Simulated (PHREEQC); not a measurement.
PHREEQC input (ion-association model, phreeqc.dat):

```
SOLUTION 1
  temp 9.5
  units mol/kgw
  pH 7 charge
  Cl 0.0102
  Zn 0.0051
END
```

Output (species under 1e-10 mol/kgw left out):

```
Initial solution 1.

-----------------------------Solution composition------------------------------

	Elements           Molality       Moles

	Cl                1.020e-02   1.020e-02
	Zn                5.100e-03   5.100e-03

----------------------------Description of solution----------------------------

                                       pH  =   5.859      Charge balance
                                       pe  =   4.000
    Specific Conductance (µS/cm,  10°C)  = 788
                        Density (g/cm³)  =   1.00038
                               Volume (L)  =   1.00031
                        Activity of water  =   1.000
                 Ionic strength (mol/kgw)  =   1.521e-02
                       Mass of water (kg)  =   1.000e+00
                 Total alkalinity (eq/kg)  =   1.013e-17
                       Temperature (°C)  =   9.50
                  Electrical balance (eq)  =   2.071e-16
 Percent error, 100*(Cat-|An|)/(Cat+|An|)  =   0.00
                               Iterations  =   6
                                  Total H  = 1.110124e+02
                                  Total O  = 5.550622e+01

----------------------------Distribution of species----------------------------

                                               Log       Log       Log    mole V
   Species          Molality    Activity  Molality  Activity     Gamma  cm³/mol

   H+              1.536e-06   1.385e-06    -5.814    -5.859    -0.045      0.00
   OH-             2.299e-09   2.031e-09    -8.638    -8.692    -0.054     -4.97
   H2O             5.551e+01   9.997e-01     1.744    -0.000     0.000     18.02
Cl            1.020e-02
   Cl-             1.016e-02   8.984e-03    -1.993    -2.047    -0.053     17.41
   ZnCl+           4.194e-05   3.714e-05    -4.377    -4.430    -0.053    -33.43
   ZnOHCl          6.761e-07   6.785e-07    -6.170    -6.168     0.002     (0)
   ZnCl2           3.260e-07   3.272e-07    -6.487    -6.485     0.002    140.86
   ZnCl3-          3.376e-09   2.990e-09    -8.472    -8.524    -0.053     14.93
Zn            5.100e-03
   Zn+2            5.056e-03   3.158e-03    -2.296    -2.501    -0.204    -23.93
   ZnCl+           4.194e-05   3.714e-05    -4.377    -4.430    -0.053    -33.43
   ZnOH+           8.162e-07   7.235e-07    -6.088    -6.141    -0.052     (0)
   ZnOHCl          6.761e-07   6.785e-07    -6.170    -6.168     0.002     (0)
   ZnCl2           3.260e-07   3.272e-07    -6.487    -6.485     0.002    140.86
   Zn(OH)2         2.066e-08   2.073e-08    -7.685    -7.683     0.002     (0)
   ZnCl3-          3.376e-09   2.990e-09    -8.472    -8.524    -0.053     14.93

------------------------------Saturation indices-------------------------------

  Phase               SI** log IAP   log K(282 K,   1 atm)

  H2(g)           -19.74    -22.80   -3.05  H2
  H2O(g)           -1.93     -0.00    1.92  H2O
  O2(g)           -49.30    -52.06   -2.76  O2
  Zn(OH)2(e)       -2.28      9.22   11.50  Zn(OH)2

**For a gas, SI = log10(fugacity). Fugacity = pressure * phi / 1 atm.
  For ideal gases, phi = 1.
```

Precipitation was switched off in this run. Constants without temperature data keep their 25 °C values here. Rows of some solids may be left out of the saturation table. The pe isn't typed and stays at its default of 4, so the indices of metals, sulfur and redox gases mean little. Solids whose constants lack an enthalpy keep their 25 °C log K in the table.
